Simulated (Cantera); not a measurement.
Standard-state values (1 bar) from the NASA 1993 polynomials, evaluated with Cantera. Values are per mole of reaction as written; species without (g) are pure solids or liquids, kept so even where they would boil at 1 bar.

Problem. Between 300 and 873 K, where is each reaction favourable under standard conditions?
- 3 H(g) + TiCl3(g) → 3 HCl(g) + Ti
- 2 TiCl3 + H2(g) → 2 HCl(g) + 2 TiCl2

Solution. 
- 3 H(g) + TiCl3(g) → 3 HCl(g) + Ti: ΔG° is -371 kJ at 300 K and -321 kJ at 873 K; it stays negative (K > 1). ΔH° is -407 kJ and ΔS° -98 J/K at 873 K.
- 2 TiCl3 + H2(g) → 2 HCl(g) + 2 TiCl2: ΔG° is 186 kJ at 300 K and 115 kJ at 873 K; it stays positive (K < 1). ΔH° is 218 kJ and ΔS° 118 J/K at 873 K.
